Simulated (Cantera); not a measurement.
Charge: 1 mol CuO, 1.2 mol CO, 9.1 mol N₂, 0.74 mol CH₄.

Method: chemical equilibrium by Gibbs-energy minimisation in Cantera with the NASA 1993 tables (ideal gas, pure condensed phases). Candidate condensed phases: C, C₆H₆, C₇H₈, C₈H₁₈, Cu, CuO, Cu(OH)₂, Cu₂O, H₂O; 139 gas species. Rates play no part.

Task: What condenses at these points (T in °C, P in Pa): (1602, 270); (1752, 1000000); (702, 1000000); (1002, 190000); (1602, 37000); (1752, 7200)?

Result: 
```json
[
 {"T (°C)": "1602", "P in Pa": "270", "condensed phases": "gas only", "Cu condensed (%)": "0.0"},
 {"T (°C)": "1752", "P in Pa": "1000000", "condensed phases": "Cu", "Cu condensed (%)": "99.3"},
 {"T (°C)": "702", "P in Pa": "1000000", "condensed phases": "C + Cu", "Cu condensed (%)": "100.0"},
 {"T (°C)": "1002", "P in Pa": "190000", "condensed phases": "Cu", "Cu condensed (%)": "100.0"},
 {"T (°C)": "1602", "P in Pa": "37000", "condensed phases": "Cu", "Cu condensed (%)": "95.8"},
 {"T (°C)": "1752", "P in Pa": "7200", "condensed phases": "gas only", "Cu condensed (%)": "0.0"}
]
```
